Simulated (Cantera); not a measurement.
# Reactions in the system Cr-H-N-O

Standard-state values (1 bar) from the NASA 1993 polynomials, evaluated with Cantera. Values are per mole of reaction as written; species without (g) are pure solids or liquids, kept so even where they would boil at 1 bar.

3 H2(g) + CrO3(g) ⇌ Cr + 3 H2O(g)

```
T (K)  ΔH° (kJ)  ΔS° (J/K)  ΔG° (kJ)  log10 K
-----  --------  ---------  --------  -------
498      -437.2      -79.7    -397.5    41.69
548      -438.4      -82.1    -393.4    37.50
598      -439.6      -84.2    -389.3    34.00
648      -440.8      -86.0    -385.0    31.03
698      -441.9      -87.7    -380.7    28.49
```

3 H(g) + NH3(g) + 2 CrO3(g) ⇌ 6 OH(g) + Cr2N

```tsv
T (K)	ΔH° (kJ)	ΔS° (J/K)	ΔG° (kJ)	log10 K
498	92.8	110.1	37.9	-3.98
548	93.2	111.1	32.4	-3.09
598	93.5	111.6	26.8	-2.34
648	93.7	111.8	21.2	-1.71
698	93.7	111.8	15.6	-1.17
```

O2(g) + CrN ⇌ NO2(g) + Cr

| T (K) | ΔH° (kJ) | ΔS° (J/K) | ΔG° (kJ) | log10 K |
|---|---|---|---|---|
| 498 | 148.6 | 13.9 | 141.7 | -14.86 |
| 548 | 148.2 | 13.0 | 141.0 | -13.44 |
| 598 | 147.7 | 12.2 | 140.4 | -12.26 |
| 648 | 147.3 | 11.6 | 139.8 | -11.27 |
| 698 | 147.0 | 11.1 | 139.3 | -10.42 |
